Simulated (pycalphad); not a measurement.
An equivalent pycalphad script:

```python
from pycalphad import Database, equilibrium, calculate, variables as v
import numpy as np
db = Database('COST507.tdb')
comps = ['AL', 'N', 'VA']
phases = ['ALN', 'FCC_A1', 'GAS', 'LIQUID']
eq = equilibrium(db, comps, phases, {v.X('N'): 0.1391, v.T: np.arange(1850, 499, -25), v.P: 101325, v.N: 1}, output=['HM', 'SM'])
```

All values are pycalphad results on the COST 507 light-alloy database (1999) (1 atm), not direct measurements. The database dates from 1999; later assessments differ in places, in temperatures and in the compounds included. Phase fractions are per mole of atoms. Diffusion is slow at the low end, where real alloys seldom reach equilibrium.

Results at three of the temperatures:

```
T = 1025.00 K, P = 101325 Pa, N = 1 mol of atoms
G = -82182 J/mol, H = -16931 J/mol, S = 63.66 J/(mol K)  (SER reference)
chemical potentials (J/mol): Al -44528, N -315227
phase             fraction      x(Al)       x(N)
LIQUID              0.7223     0.9997   0.000318
ALN                 0.2777     0.5000     0.5000
```

```
T = 825.00 K, P = 101325 Pa, N = 1 mol of atoms
G = -70973 J/mol, H = -30641 J/mol, S = 48.89 J/(mol K)  (SER reference)
chemical potentials (J/mol): Al -31560, N -314901
phase             fraction      x(Al)       x(N)
FCC_A1              0.7218     1.0000      1e-14
ALN                 0.2782     0.5000     0.5000
```

```
T = 775.00 K, P = 101325 Pa, N = 1 mol of atoms
G = -68573 J/mol, H = -32079 J/mol, S = 47.09 J/(mol K)  (SER reference)
chemical potentials (J/mol): Al -28811, N -314665
phase             fraction      x(Al)       x(N)
FCC_A1              0.7218     1.0000      1e-14
ALN                 0.2782     0.5000     0.5000
```

Changes of the phase set, refined by bisection:

```csv
T (K),phases above,phases below
933.3,ALN + LIQUID,ALN + FCC_A1
```

Database names, with the compositions (at.%) that they take in these runs: ALN: Al 50 N 50. FCC_A1 is fcc.
